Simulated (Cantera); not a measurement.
Predominance diagram of Sr at 552 °C against the partial pressures of O2 and F2 (log10, bar). Cantera with NASA thermochemical tables; ideal gases at 1 bar, condensed phases pure. Candidates: Sr(s), SrF2(s), SrO(s). Only these pure phases compete in this equilibrium. Not in the tables: the peroxide, oxide halides.

Task: Which phase is stable at these pairs, and which metal-bearing vapour leads over it? (-24.6, -26.4); (-2, -35.2); (-18.4, -4.4); (-18.4, -8.8); (-14.3, -17.6); (-32.8, 0); (-34.8, -39.6)

Result: 
| log p(O2) | log p(F2) | phase | chief vapour | log p (bar) |
|---|---|---|---|---|
| -24.6 | -26.4 | SrF2(s) | SrF2 | -18.0 |
| -2 | -35.2 | SrF2(s) | SrF2 | -18.0 |
| -18.4 | -4.4 | SrF2(s) | SrF2 | -18.0 |
| -18.4 | -8.8 | SrF2(s) | SrF2 | -18.0 |
| -14.3 | -17.6 | SrF2(s) | SrF2 | -18.0 |
| -32.8 | 0 | SrF2(s) | SrF2 | -18.0 |
| -34.8 | -39.6 | SrF2(s) | SrF2 | -18.0 |
